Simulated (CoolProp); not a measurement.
CF3OCH3 (HFE-143m) along the isotherm 420 K: density (kg/m³) from the reference equation and from simpler models built on Tc = 377.9 K, pc = 3.645 MPa, ω = 0.289; each cubic takes its own stable root.

Model: reference Helmholtz-energy equation of state, Akasaka 2012, in CoolProp.

```json
[
 {"p (MPa)": "0.0228", "phase": "gas", "reference": "0.6542"},
 {"p (MPa)": "0.0468", "phase": "gas", "reference": "1.345"},
 {"p (MPa)": "0.096", "phase": "gas", "reference": "2.769"},
 {"p (MPa)": "0.197", "phase": "gas", "reference": "5.722"},
 {"p (MPa)": "0.405", "phase": "gas", "reference": "11.94"},
 {"p (MPa)": "0.831", "phase": "gas", "reference": "25.31"},
 {"p (MPa)": "1.71", "phase": "gas", "reference": "56.06"},
 {"p (MPa)": "3.51", "phase": "gas", "reference": "139.7"},
 {"p (MPa)": "7.2", "phase": "supercritical", "reference": "497.3"}
]
```

Task: How far does each simpler model (Redlich-Kwong, Soave-Redlich-Kwong, Peng-Robinson) lie from the reference over these 9 states: mean and median of the absolute difference, and the worst?

Result: 
- Redlich-Kwong: mean 0.8 %, median 0.0 %, worst -7.1 % at 420 K and 7.2 MPa
- Soave-Redlich-Kwong: mean 2.5 %, median 0.2 %, worst -17.3 % at 420 K and 7.2 MPa
- Peng-Robinson: mean 1.4 %, median 0.2 %, worst -11.4 % at 420 K and 7.2 MPa
